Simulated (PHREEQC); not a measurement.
Make-up at 25 °C: 0.0028 mol/kgw HBr, 0.22 mol/kgw FeCl3, 3.3e-05 mol/kgw MgCl2 and 0.009 mol/kgw CO2. Closed to the air; pH follows from the charge balance.

Equilibrium calculation in PHREEQC: ion-association model, wateq4f.dat.

Problem. Give the saturation index SI = log(IAP/K) of Goethite (FeOOH), Hematite (Fe2O3), Fe(OH)3(a) (Fe(OH)3), before anything precipitates. Which could form?

Solution. Goethite +3.97; Hematite +9.96; Fe(OH)3(a) -1.92. Supersaturated: Goethite, Hematite. (pH 1.84.)

Caution: at this ionic strength the ion-association model is outside its range; a Pitzer model would be the better tool where its parameters exist.
